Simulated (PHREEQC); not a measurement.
PHREEQC input (ion-association model, phreeqc.dat):

```
SOLUTION 1
  temp 25
  units mol/kgw
  pH 7 charge
  P 0.0054
  K 0.0054
END
```

Output (species under 1e-10 mol/kgw left out):

```
Initial solution 1.

-----------------------------Solution composition------------------------------

	Elements           Molality       Moles

	K                 5.400e-03   5.400e-03
	P                 5.400e-03   5.400e-03

----------------------------Description of solution----------------------------

                                       pH  =   4.815      Charge balance
                                       pe  =   4.000
    Specific Conductance (µS/cm,  25°C)  = 545
                        Density (g/cm³)  =   0.99755
                               Volume (L)  =   1.00319
                        Activity of water  =   1.000
                 Ionic strength (mol/kgw)  =   5.444e-03
                       Mass of water (kg)  =   1.000e+00
                 Total alkalinity (eq/kg)  =  -4.529e-14
                       Temperature (°C)  =  25.00
                  Electrical balance (eq)  =   1.390e-13
 Percent error, 100*(Cat-|An|)/(Cat+|An|)  =   0.00
                               Iterations  =   9
                                  Total H  = 1.110232e+02
                                  Total O  = 5.552782e+01

----------------------------Distribution of species----------------------------

                                               Log       Log       Log    mole V
   Species          Molality    Activity  Molality  Activity     Gamma  cm³/mol

   H+              1.645e-05   1.532e-05    -4.784    -4.815    -0.031      0.00
   OH-             7.156e-10   6.607e-10    -9.145    -9.180    -0.035     -4.06
   H2O             5.551e+01   9.998e-01     1.744    -0.000     0.000     18.07
K             5.400e-03
   K+              5.400e-03   4.986e-03    -2.268    -2.302    -0.035      9.05
   KHPO4-          2.113e-07   1.957e-07    -6.675    -6.708    -0.033     38.16
P             5.400e-03
   H2PO4-          5.361e-03   4.966e-03    -2.271    -2.304    -0.033     33.25
   HPO4-2          2.742e-05   2.013e-05    -4.562    -4.696    -0.134      6.87
   H3PO4           1.118e-05   1.120e-05    -4.951    -4.951     0.001     47.41
   KHPO4-          2.113e-07   1.957e-07    -6.675    -6.708    -0.033     38.16

------------------------------Saturation indices-------------------------------

  Phase               SI** log IAP   log K(298 K,   1 atm)

  H2(g)           -17.68    -20.78   -3.10  H2
  H2O(g)           -1.50     -0.00    1.50  H2O
  O2(g)           -47.93    -50.82   -2.89  O2

**For a gas, SI = log10(fugacity). Fugacity = pressure * phi / 1 atm.
  For ideal gases, phi = 1.
```

This is a speciation only: nothing precipitates in the calculation. Species that the database lacks are ignored. Rows of some solids may be left out of the saturation table. The pe isn't typed and stays at its default of 4, so the indices of metals, sulfur and redox gases mean little.
